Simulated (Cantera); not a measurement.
A Cantera script and its output.

```python
import numpy as np
import cantera as ct

gas = ct.Solution("gri30.yaml")
gas.TPX = 600, 110000, {'C2H6': 1, 'O2': 5.38, 'N2': 14.5}
inlet = ct.Reservoir(gas, clone=True)
gas.equilibrate("HP")  # start burning
reactor = ct.IdealGasConstPressureReactor(gas, energy="on", clone=False)
exhaust = ct.Reservoir(gas, clone=True)
tau = [0.12, 0.043, 0.016, 0.0059, 0.0022, 0.00081, 0.0003, 0.00011, 4.1e-05, 1.5e-05, 5.7e-06][0]
for a, b in ((inlet, reactor), (reactor, exhaust)):
    ct.MassFlowController(a, b, mdot=lambda t: reactor.mass / tau)
net = ct.ReactorNet([reactor])
show = ['C2H6', 'O2', 'CO2', 'NO2', 'CH3', 'O']

rows = []
print(f"{'tau/s':>10s}{'T/K':>9s}" + "".join(f"{s:>11s}" for s in show))
for tau in [0.12, 0.043, 0.016, 0.0059, 0.0022, 0.00081, 0.0003, 0.00011, 4.1e-05, 1.5e-05, 5.7e-06]:
    net.initial_time = 0.0
    net.advance(30 * tau)
    before = gas.X
    net.advance(40 * tau)
    drift = np.max(np.abs(gas.X - before) / (gas.X + 1e-9))
    rows.append([gas.T, *gas[show].X, drift])
    print(f"{tau:10.3e}{gas.T:9.1f}" + "".join(f"{x:11.3e}" for x in gas[show].X))
```

It prints:

```
     tau/s      T/K       C2H6         O2        CO2        NO2        CH3          O
 1.200e-01   2273.0  1.089e-07  8.515e-02  9.000e-02  3.455e-06  3.223e-07  1.265e-03
 4.300e-02   2271.9  2.930e-07  8.620e-02  8.960e-02  1.915e-06  8.214e-07  1.407e-03
 1.600e-02   2262.9  7.483e-07  8.698e-02  8.873e-02  9.286e-07  1.856e-06  1.709e-03
 5.900e-03   2239.2  1.862e-06  8.770e-02  8.685e-02  4.116e-07  3.745e-06  2.379e-03
 2.200e-03   2196.0  4.418e-06  8.864e-02  8.362e-02  1.648e-07  7.091e-06  3.598e-03
 8.100e-04   2132.9  1.048e-05  9.008e-02  7.898e-02  5.933e-08  1.424e-05  5.370e-03
 3.000e-04   2054.0  2.556e-05  9.240e-02  7.294e-02  2.234e-08  3.109e-05  7.323e-03
 1.100e-04   1960.1  7.008e-05  9.693e-02  6.402e-02  9.442e-09  7.732e-05  8.539e-03
 4.100e-05   1837.1  2.732e-04  1.088e-01  4.642e-02  4.168e-09  2.677e-04  6.404e-03
 1.500e-05    600.0  4.789e-02  2.577e-01 -1.021e-15 -5.806e-20 -9.235e-20 -8.523e-28
 5.700e-06    600.0  4.789e-02  2.577e-01  6.621e-20  3.764e-24  9.248e-23  1.243e-30
```

Model: GRI-Mech 3.0 (53 species, 325 reactions), integrated in Cantera.
